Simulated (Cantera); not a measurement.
Cantera with NASA thermochemical tables; ideal gases at 1 bar, condensed phases pure. Values are per mole of reaction as written; species without (g) are pure solids or liquids, kept so even where they would boil at 1 bar.

H2O(g) + MgO ⇌ Mg + H2O2(g), with ΔH° = 706.8 kJ and ΔS° = 51.3 J/K at 300 K.

**Question.** How far is the shortcut ΔG° ≈ ΔH°(300 K) − T·ΔS°(300 K) from the full temperature-dependent value at 525, 625, 725, 825, 925, 1025, 1125, 1225, 1325, 1425, 1525 K?

**Answer.** 
```
T (K)  shortcut (kJ)  full (kJ)  difference (kJ)  difference in log10 K  condensed phases
-----  -------------  ---------  ---------------  ---------------------  ----------------
525            679.8      680.1             -0.3                   0.03     MgO(s), Mg(s)
625            674.7      675.2             -0.5                   0.04     MgO(s), Mg(s)
725            669.6      670.4             -0.8                   0.06     MgO(s), Mg(s)
825            664.5      665.5             -1.1                   0.07     MgO(s), Mg(s)
925            659.3      660.6             -1.3                   0.07     MgO(s), Mg(l)
1025           654.2      654.8             -0.6                   0.03     MgO(s), Mg(l)
1125           649.1      649.0              0.1                   0.00     MgO(s), Mg(l)
1225           644.0      643.1              0.8                  -0.04     MgO(s), Mg(l)
1325           638.8      637.2              1.6                  -0.06     MgO(s), Mg(l)
1425           633.7      631.3              2.4                  -0.09     MgO(s), Mg(l)
1525           628.6      625.3              3.2                  -0.11     MgO(s), Mg(l)
```
The shortcut ignores heat capacities and the phase changes listed.
